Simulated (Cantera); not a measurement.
**CCl₄ + H₂ (fluorocarbon and chlorocarbon gases)**

Feed: 1 mol CCl₄, 0.85 mol H₂, held at 0.00260 bar.

These are equilibrium values from Cantera (NASA tables, ideal gas, pure condensed phases), not measurements of a reactor. Candidate condensed phases: C, C₆H₆, C₇H₈, C₈H₁₈; 91 gas species. The tables' values for CCl are old estimates; treat these amounts as uncertain. Kinetics and transport are ignored.

| T (K) | x Cl | x HCl | x H | x Cl₂ | x C₃ | x H₂ | x C | n C(graphite) |
|---|---|---|---|---|---|---|---|---|
| 1600 | 0.499 | 0.448 | 8.07e-7 | 0.0536 | <1e-12 | 5.73e-7 | <1e-12 | 1.000 |
| 1700 | 0.545 | 0.434 | 5.17e-6 | 0.0209 | 1.72e-12 | 3.20e-6 | 5.79e-12 | 1.000 |
| 1800 | 0.563 | 0.428 | 2.87e-5 | 0.00826 | 4.41e-11 | 1.67e-5 | 9.72e-11 | 1.000 |
| 1900 | 0.570 | 0.426 | 0.000137 | 0.00347 | 7.94e-10 | 7.70e-5 | 1.21e-9 | 1.000 |
| 2000 | 0.573 | 0.424 | 0.000560 | 0.00157 | 1.07e-8 | 0.000309 | 1.17e-8 | 1.000 |
| 2100 | 0.576 | 0.420 | 0.00200 | 0.000765 | 1.11e-7 | 0.00107 | 9.11e-8 | 1.000 |
| 2200 | 0.582 | 0.409 | 0.00624 | 0.000401 | 9.29e-7 | 0.00319 | 5.87e-7 | 1.000 |
| 2300 | 0.593 | 0.382 | 0.0167 | 0.000227 | 6.43e-6 | 0.00777 | 3.22e-6 | 0.999 |
| 2400 | 0.612 | 0.335 | 0.0380 | 0.000139 | 3.77e-5 | 0.0148 | 1.53e-5 | 0.998 |
| 2500 | 0.637 | 0.269 | 0.0725 | 9.00e-5 | 0.000191 | 0.0216 | 6.40e-5 | 0.994 |
| 2600 | 0.660 | 0.196 | 0.118 | 6.02e-5 | 0.000852 | 0.0245 | 0.000240 | 0.980 |
| 2700 | 0.676 | 0.130 | 0.166 | 4.07e-5 | 0.00338 | 0.0223 | 0.000815 | 0.932 |
| 2800 | 0.679 | 0.0793 | 0.208 | 2.73e-5 | 0.0121 | 0.0167 | 0.00253 | 0.762 |
| 2900 | 0.660 | 0.0439 | 0.232 | 1.76e-5 | 0.0398 | 0.0106 | 0.00728 | 0.194 |
x: gas mole fraction; n: condensed amount in mol.

From 1600 K to 2900 K the condensed part is C(graphite). The main C-bearing gas is C₂Cl₂ at 1600 K and C₃ at 2900 K.
